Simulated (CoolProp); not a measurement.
The fluid at 298.15 K and 3.72 MPa (liquid) is heated at constant pressure to 465.9 K. The same conditions are run with several fluids, on thermodynamics alone (safety and materials aside).

Computed with CoolProp (reference Helmholtz-energy equation of state of each fluid (ammonia: Gao 2020; R113: Marx 1992; cyclopentane: Gedanitz 2015; acetone: Lemmon 2006)).

Task: Rank ammonia, R113, cyclopentane, acetone by heat (kJ/kg), highest first.

Result: ammonia (1550), acetone (411), cyclopentane (382), R113 (172)

| fluid | final phase | final density (kg/m³) |
|---|---|---|
| ammonia | gas | 17.7 |
| R113 | liquid | 1040 |
| cyclopentane | liquid | 532 |
| acetone | liquid | 546 |
